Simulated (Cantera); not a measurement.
## Adiabatic ignition

An adiabatic, constant-volume homogeneous reactor starts with C2H4 : O2 : N2 = 1 : 2.73 : 32.7 (molar parts), at 1350 K and 300000 Pa.

Cantera simulation using GRI-Mech 3.0 (53 species, 325 reactions); the numbers are that mechanism's predictions, not measurements. GRI-Mech 3.0 was tuned for natural gas; its chemistry of ethylene as a main component is partial and can be far from experiment.

```json
[
 {"t (s)": "1.00e-6", "T (K)": "1350", "P (bar)": "3.00", "x C2H4": "0.0274", "x O2": "0.0749", "x NO2": "<1e-12", "x HCO": "1.51e-12", "x O": "6.32e-12"},
 {"t (s)": "3.78e-6", "T (K)": "1350", "P (bar)": "3.00", "x C2H4": "0.0274", "x O2": "0.0749", "x NO2": "<1e-12", "x HCO": "7.75e-12", "x O": "3.37e-11"},
 {"t (s)": "1.43e-5", "T (K)": "1350", "P (bar)": "3.00", "x C2H4": "0.0274", "x O2": "0.0749", "x NO2": "<1e-12", "x HCO": "2.30e-10", "x O": "1.01e-9"},
 {"t (s)": "5.41e-5", "T (K)": "1494", "P (bar)": "3.35", "x C2H4": "0.0162", "x O2": "0.0610", "x NO2": "3.57e-10", "x HCO": "4.44e-5", "x O": "0.000127"},
 {"t (s)": "0.000205", "T (K)": "2348", "P (bar)": "5.29", "x C2H4": "<1e-12", "x O2": "0.00319", "x NO2": "3.49e-8", "x HCO": "2.22e-8", "x O": "0.000636"},
 {"t (s)": "0.000775", "T (K)": "2411", "P (bar)": "5.41", "x C2H4": "<1e-12", "x O2": "0.00104", "x NO2": "3.93e-8", "x HCO": "6.10e-9", "x O": "0.000152"},
 {"t (s)": "0.00293", "T (K)": "2416", "P (bar)": "5.42", "x C2H4": "<1e-12", "x O2": "0.000796", "x NO2": "6.20e-8", "x HCO": "5.07e-9", "x O": "0.000115"},
 {"t (s)": "0.0111", "T (K)": "2413", "P (bar)": "5.41", "x C2H4": "<1e-12", "x O2": "0.000735", "x NO2": "1.20e-7", "x HCO": "5.16e-9", "x O": "0.000108"},
 {"t (s)": "0.0419", "T (K)": "2410", "P (bar)": "5.41", "x C2H4": "<1e-12", "x O2": "0.000696", "x NO2": "1.56e-7", "x HCO": "5.22e-9", "x O": "0.000104"},
 {"t (s)": "0.159", "T (K)": "2410", "P (bar)": "5.41", "x C2H4": "<1e-12", "x O2": "0.000695", "x NO2": "1.57e-7", "x HCO": "5.22e-9", "x O": "0.000104"},
 {"t (s)": "0.600", "T (K)": "2410", "P (bar)": "5.41", "x C2H4": "<1e-12", "x O2": "0.000695", "x NO2": "1.57e-7", "x HCO": "5.22e-9", "x O": "0.000104"}
]
```
x: mole fraction; the columns are a selection and need not sum to one.

```
Quantity                                                               Value
---------------------------------  -----------------------------------------
time of steepest temperature rise                                    62.5 µs
temperature at 0.600 s                                                2410 K
equilibrium temperature                                               2410 K
x(C2H4) at 0.600 s                     <1e-12 (gas-phase equilibrium <1e-12)
x(O2) at 0.600 s                   0.000695 (gas-phase equilibrium 0.000695)
x(NO2) at 0.600 s                    1.57e-7 (gas-phase equilibrium 1.57e-7)
```
